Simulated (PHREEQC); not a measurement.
Predominance of As at 25 °C: total As 0.0005 mol/kgw, in an inert sodium salt; pH is set by adding NaOH or an inert acid, and the ionic strength runs from 0.0025 to 0.14 mol/kgw over the map. No CO2 enters from the air. The second axis is pe, inside the stability field of water, with full redox equilibrium. The run lets Arsenolite, As_native precipitate or redissolve, and no other solid.  Each point names the form that holds most of the As.

All values are PHREEQC results (ion-association model, wateq4f.dat), not measurements.

Q: Which form predominates at each of these points? (1) pH 1, pe 17 (Eh 1.01 V); (2) pH 7, pe -3 (Eh -0.18 V); (3) pH 9, pe 7 (Eh 0.41 V); (4) pH 2, pe 4 (Eh 0.24 V).

A: (1) H3AsO4 (aq); (2) H3AsO3 (aq); (3) HAsO4-2; (4) H3AsO3 (aq).

Phases and species missing from the database can't appear, and slow reactions may keep a real system off this map.
